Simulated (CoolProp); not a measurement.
A single-stage vapour-compression cycle with 1-butene: evaporating at 280.15 K (dew point), condensing at 322.15 K (bubble point), superheat 0 K, subcooling 0 K, compressor efficiency 0.7, no pressure losses. Each further row changes one setting.

The numbers come from the reference Helmholtz-energy equation of state, Lemmon 2005 in CoolProp. It is a short technical equation, of lower accuracy than the large ones.

```
case                              cooling COP  pressure ratio  discharge temperature (K)  refrigerating effect (kJ/kg)  volumetric capacity (kJ/m³)
--------------------------------  -----------  --------------  -------------------------  ----------------------------  ---------------------------
as stated                                3.88            3.51                      333.9                           281                         1190
evaporating temperature 285.15 K         4.58            2.96                      332.0                           287                         1430
condensing temperature 317.15 K          4.53            3.08                      328.2                           293                         1240
subcooling 5 K                           4.05            3.51                      333.9                           293                         1240
superheat 10 K                           3.92            3.51                      344.1                           297                         1200
compressor efficiency 0.6                3.33            3.51                      340.5                           281                         1190
```
